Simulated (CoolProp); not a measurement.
A single-stage vapour-compression cycle with the fluid: evaporating at 244.15 K (dew point), condensing at 305.15 K (bubble point), superheat 0 K, subcooling 5 K, compressor efficiency 0.75, no pressure losses. The same conditions are run with several fluids, on thermodynamics alone (safety and materials aside).

The numbers come from the reference Helmholtz-energy equation of state of each fluid (R124: de Vries 1995; R507A: Lemmon 2003; R1234yf: Lemmon 2022; R22: Kamei 1995; cis-2-butene: Lemmon 2005; 1-butene: Lemmon 2005) in CoolProp. Blends and air are pseudo-pure fits.

**Question.** Rank R124, R507A, R1234yf, R22, cis-2-butene, 1-butene by cooling COP, highest first.

**Answer.** cis-2-butene (2.50), 1-butene (2.45), R22 (2.37), R124 (2.34), R1234yf (2.19), R507A (2.11)

```tsv
fluid	pressure ratio	discharge temperature (K)	refrigerating effect (kJ/kg)	volumetric capacity (kJ/m³)
R124	10.1	320.7	113	364
R507A	6.93	323.6	107	1260
R1234yf	8.00	314.4	108	655
R22	7.34	359.9	160	1230
cis-2-butene	11.2	340.2	324	217
1-butene	9.61	330.5	290	311
```
